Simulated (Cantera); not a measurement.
Gas activation for diamond growth

An isothermal, constant-pressure homogeneous reactor starts with CH4 : H2 : CO2 : N2 = 0.033 : 1 : 0.011 : 0.01 (molar parts), at 2350 K and 0.316 atm.

Model: GRI-Mech 3.0 (53 species, 325 reactions), integrated in Cantera. GRI-Mech 3.0 stops at C3 and has no aromatics, soot or wall deposition, so with more carbon than oxygen in the feed, carbon stays in small species such as C2H2 where larger ones or solid carbon would form.

```json
[
 {"t (s)": "8.00e-5", "x CH4": "0.0212", "x H2": "0.935", "x CO2": "0.00564", "x C2H2": "0.00203", "x CH2O": "9.80e-7", "x CH2CO": "2.00e-7"},
 {"t (s)": "0.000248", "x CH4": "0.00931", "x H2": "0.934", "x CO2": "0.000415", "x C2H2": "0.00878", "x CH2O": "5.24e-7", "x CH2CO": "8.79e-7"},
 {"t (s)": "0.000772", "x CH4": "0.00251", "x H2": "0.936", "x CO2": "1.83e-5", "x C2H2": "0.0127", "x CH2O": "1.68e-7", "x CH2CO": "1.11e-6"},
 {"t (s)": "0.00240", "x CH4": "0.000887", "x H2": "0.937", "x CO2": "1.68e-5", "x C2H2": "0.0128", "x CH2O": "5.58e-8", "x CH2CO": "8.85e-7"},
 {"t (s)": "0.00744", "x CH4": "0.000547", "x H2": "0.938", "x CO2": "1.07e-5", "x C2H2": "0.0113", "x CH2O": "1.97e-8", "x CH2CO": "4.03e-7"},
 {"t (s)": "0.0231", "x CH4": "0.000232", "x H2": "0.939", "x CO2": "2.01e-6", "x C2H2": "0.0100", "x CH2O": "3.58e-9", "x CH2CO": "6.25e-8"},
 {"t (s)": "0.0718", "x CH4": "7.81e-5", "x H2": "0.940", "x CO2": "1.22e-8", "x C2H2": "0.00983", "x CH2O": "2.39e-9", "x CH2CO": "2.67e-9"},
 {"t (s)": "0.223", "x CH4": "7.47e-5", "x H2": "0.940", "x CO2": "6.94e-10", "x C2H2": "0.00982", "x CH2O": "2.39e-9", "x CH2CO": "2.27e-9"},
 {"t (s)": "0.692", "x CH4": "7.46e-5", "x H2": "0.940", "x CO2": "6.93e-10", "x C2H2": "0.00980", "x CH2O": "2.39e-9", "x CH2CO": "2.26e-9"},
 {"t (s)": "2.15", "x CH4": "7.44e-5", "x H2": "0.940", "x CO2": "6.92e-10", "x C2H2": "0.00973", "x CH2O": "2.39e-9", "x CH2CO": "2.26e-9"},
 {"t (s)": "6.68", "x CH4": "7.37e-5", "x H2": "0.940", "x CO2": "6.88e-10", "x C2H2": "0.00954", "x CH2O": "2.39e-9", "x CH2CO": "2.23e-9"},
 {"t (s)": "20.7", "x CH4": "7.18e-5", "x H2": "0.940", "x CO2": "6.80e-10", "x C2H2": "0.00904", "x CH2O": "2.39e-9", "x CH2CO": "2.18e-9"},
 {"t (s)": "64.4", "x CH4": "6.80e-5", "x H2": "0.940", "x CO2": "6.69e-10", "x C2H2": "0.00810", "x CH2O": "2.39e-9", "x CH2CO": "2.06e-9"},
 {"t (s)": "200", "x CH4": "6.47e-5", "x H2": "0.940", "x CO2": "6.61e-10", "x C2H2": "0.00729", "x CH2O": "2.39e-9", "x CH2CO": "1.96e-9"}
]
```
x: mole fraction; the columns are a selection and need not sum to one.

Equilibrium at this temperature and pressure: CH4 6.45e-5, H2 0.940, CO2 6.64e-10, C2H2 0.00717, CH2O 2.39e-9, CH2CO 1.95e-9 (gas phase only).
